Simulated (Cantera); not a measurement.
Input: 1 mol SiF4, 0.11 mol HCl, a varied amount of H2, 0.86 mol C2H2, equilibrated at 105 Torr.

Method: chemical equilibrium by Gibbs-energy minimisation in Cantera with the NASA 1993 tables (ideal gas, pure condensed phases). Candidate condensed phases: C, C6H6, C7H8, C8H18, Si, SiC; 143 gas species. The tables' values for SiCl3, SiF2, SiF3 are old estimates. Kinetics and transport are ignored.

Stable condensed phases, one row left out:

```
T in K \ n(H2) in mol
          2.2  3.7  6.3   11   18   31   52   88  150  250  430  730 1200
   2525     A    A    A    A    A    A    A    B    B    B    B    B    B
   2325     A    A    A    A    A    C    C    C    D    D    B    B    B
   2125     A    A    A    A    A    C    C    C    C    C    D    D    D
   1925     A    A    A    A    C    C    C    C    C    C    C    C    D
   1525     A    A    A    C    C    C    C    C    C    C    C    C    C
   1325     A    A    A    A    C    C    C    C    C    C    C    C    C
   1125     A    A    A    A    A    A    A    A    A    C    D    D    D
    925     A    A    A    A    A    A    A    B    B    B    B    B    B
```

A: C; B: gas only; C: C + SiC; D: SiC.

**Question.** Give the row for 1725 K.

**Answer.** 2.2: C; 3.7: C; 6.3: C; 11: C + SiC; 18: C + SiC; 31: C + SiC; 52: C + SiC; 88: C + SiC; 150: C + SiC; 250: C + SiC; 430: C + SiC; 730: C + SiC; 1200: C + SiC.
